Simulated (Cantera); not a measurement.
Source: NASA polynomial tables (part measured, part estimated), evaluated in Cantera. Values are per mole of reaction as written; species without (g) are pure solids or liquids, kept so even where they would boil at 1 bar.

CO₂(g) + CH₃OH(g) + 3 Cu₂O = C₂H₄(g) + 6 CuO

| T (K) | ΔH° (kJ) | ΔS° (J/K) | ΔG° (kJ) | log10 K |
|---|---|---|---|---|
| 300 | (withheld) | (withheld) | (withheld) | (withheld) |
| 575 | (withheld) | (withheld) | (withheld) | (withheld) |
| 775 | 241.3 | -219.2 | 411.2 | -27.71 |
| 975 | 249.2 | -210.2 | 454.1 | -24.33 |
| 1175 | (withheld) | (withheld) | (withheld) | (withheld) |
| 1375 | 262.0 | -199.0 | 535.6 | -20.35 |

Some entries are withheld; supply them.


- 300, ΔH° (kJ): 222.7
- 300, ΔS° (J/K): -255.6
- 300, ΔG° (kJ): 299.4
- 300, log10 K: -52.13
- 575, ΔH° (kJ): 233.2
- 575, ΔS° (J/K): -231.4
- 575, ΔG° (kJ): 366.2
- 575, log10 K: -33.27
- 1175, ΔH° (kJ): 256.4
- 1175, ΔS° (J/K): -203.4
- 1175, ΔG° (kJ): 495.4
- 1175, log10 K: -22.02
